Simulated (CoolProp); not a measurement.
CHF3 (R23) at 213.11 K and 0.624 MPa flows at 4.3 m/s in a round tube of 50 mm bore and 15 µm roughness, fully developed (64/Re and Nu = 3.66 if laminar; Colebrook and Gnielinski if turbulent). Each further row changes one setting.

Values from CoolProp's reference Helmholtz-energy equation of state, Penoncello 2003.

```tsv
case	Reynolds number	Darcy friction factor	pressure drop (Pa/m)	heat-transfer coefficient (W/(m² K))	mass flow (kg/h)
as stated	1330000	0.0155	3890	10100	41300
velocity 8.6 m/s	2660000	0.0152	(withheld)	(withheld)	82600
diameter 100 mm	2660000	0.0134	(withheld)	8950	165000
```

Problem. Some entries are withheld; supply them.

Solution. 
- velocity 8.6 m/s, pressure drop (Pa/m): 15300
- velocity 8.6 m/s, heat-transfer coefficient (W/(m² K)): 19900
- diameter 100 mm, pressure drop (Pa/m): 1690

Viscosity comes from a separate model (Shan 2000). Thermal conductivity comes from a separate model (Shan 2000).
